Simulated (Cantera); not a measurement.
Standard-state values (1 bar) from the NASA 1993 polynomials, evaluated with Cantera. Values are per mole of reaction as written; species without (g) are pure solids or liquids, kept so even where they would boil at 1 bar.

Problem. Between 2423 and 2823 K, where is each reaction favourable under standard conditions?
- 6 Al + O3(g) → 3 Al2O(g)

Solution. 
- 6 Al + O3(g) → 3 Al2O(g): ΔG° is -1175 kJ at 2423 K and -1238 kJ at 2823 K; it stays negative (K > 1). ΔH° is -810 kJ and ΔS° 152 J/K at 2823 K.
